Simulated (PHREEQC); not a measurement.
0.063 g of hydrous ferric oxide (600 m²/g; 0.2 weak and 0.005 strong sites per Fe, Dzombak-Morel constants, diffuse double layer) in 1 kg of water with 0.1 mol/kgw of an inert sodium salt and 0.00013 mol CdCl2, at 25 °C; the pH is set by adding NaOH or the inert anion's acid. O2 is buffered at 0.21 atm. No CO2 enters from the air. Nothing may precipitate in this run.

Computed with PHREEQC (ion-association model, wateq4f.dat).

Q: Predict Cd sorbed (%), surface charge σ (C/m²) at pH = 4.5, 8.5, 9.

A: 
```tsv
pH	Cd sorbed (%)	surface charge σ (C/m²)
4.5	0.0	0.273
8.5	48.8	0.032
9	55.7	0.030
```

Along this series the solution becomes supersaturated in solids that the run did not let form, among them Cd(OH)2.
